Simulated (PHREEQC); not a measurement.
PHREEQC input (Pitzer model, pitzer.dat):

```
SOLUTION 1
  temp 25
  units mol/kgw
  pH 7 charge
  Na 2
  Br 6.8
  Ca 3.4
END
```

Output (species under 1e-08 mol/kgw left out):

```
Initial solution 1.

-----------------------------Solution composition------------------------------

	Elements           Molality       Moles

	Br                6.800e+00   6.800e+00
	Ca                3.400e+00   3.400e+00
	Na                2.000e+00   2.000e+00

----------------------------Description of solution----------------------------

                                       pH  =  12.465      Charge balance
                                       pe  =   4.000
    Specific Conductance (µS/cm,  25°C)  = 207350
                        Density (g/cm³)  =   1.50239
                               Volume (L)  =   1.17121
                        Activity of water  =   0.643
                 Ionic strength (mol/kgw)  =   1.220e+01
                       Mass of water (kg)  =   1.000e+00
                 Total alkalinity (eq/kg)  =   2.000e+00
                       Temperature (°C)  =  25.00
                  Electrical balance (eq)  =  -2.523e-09
 Percent error, 100*(Cat-|An|)/(Cat+|An|)  =  -0.00
                               Iterations  =  17
                         Gamma iterations  =   6
                      Osmotic coefficient  =   1.72696
                         Density of water  =   0.99704
                                  Total H  = 1.130124e+02
                                  Total O  = 5.750622e+01

----------------------------Distribution of species----------------------------

                                                    MacInnes  MacInnes
                                MacInnes       Log       Log       Log    mole V
   Species          Molality    Activity  Molality  Activity     Gamma  cm³/mol

   OH-             2.000e+00   1.897e-02     0.301    -1.722    -2.023     12.46
   H2O             5.551e+01   6.429e-01     1.744    -0.192     0.000     18.07
Br            6.800e+00
   Br-             6.800e+00   1.027e+01     0.833     1.012     0.179     26.35
Ca            3.400e+00
   Ca+2            3.400e+00   2.669e+01     0.531     1.426     0.895    -11.95
Na            2.000e+00
   Na+             2.000e+00   1.319e+01     0.301     1.120     0.819      2.39

------------------------------Saturation indices-------------------------------

  Phase               SI** log IAP   log K(298 K,   1 atm)

  H2O(g)           -1.69     -0.19    1.50  H2O
  Portlandite       3.17     -2.02   -5.19  Ca(OH)2

**For a gas, SI = log10(fugacity). Fugacity = pressure * phi / 1 atm.
  For ideal gases, phi = 1.
```

No solid was allowed to form. The solution is supersaturated, for example in Portlandite, so a real one may precipitate; this is no full list. In brines, pH and single-ion activities rest on the MacInnes convention. Rows of some solids may be left out of the saturation table. The pe isn't typed and stays at its default of 4, so the indices of metals, sulfur and redox gases mean little.
